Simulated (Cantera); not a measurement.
Predominance diagram of Cr at 1075 K against the partial pressures of O2 and N2 (log10, bar). Cantera with NASA thermochemical tables; ideal gases at 1 bar, condensed phases pure. Candidates: Cr(s), CrN(s), Cr2N(s), Cr2O3(s). Only these pure phases compete in this equilibrium. 

Which phase is stable at these pairs, and which metal-bearing vapour leads over it? (-15.8, -6.3); (-31.5, -9.2); (-15.8, -15.1); (-9.5, -1.9); (-25.2, -10.7); (-28.4, -15.1); (-37.8, 1)


| log p(O2) | log p(N2) | phase | chief vapour | log p (bar) |
|---|---|---|---|---|
| -15.8 | -6.3 | Cr2O3(s) | CrO2 | -19.1 |
| -31.5 | -9.2 | Cr(s) | Cr | -11.6 |
| -15.8 | -15.1 | Cr2O3(s) | CrO2 | -19.1 |
| -9.5 | -1.9 | Cr2O3(s) | CrO3 | -17.1 |
| -25.2 | -10.7 | Cr2O3(s) | Cr | -13.4 |
| -28.4 | -15.1 | Cr(s) | Cr | -11.6 |
| -37.8 | 1 | CrN(s) | Cr | -13.8 |
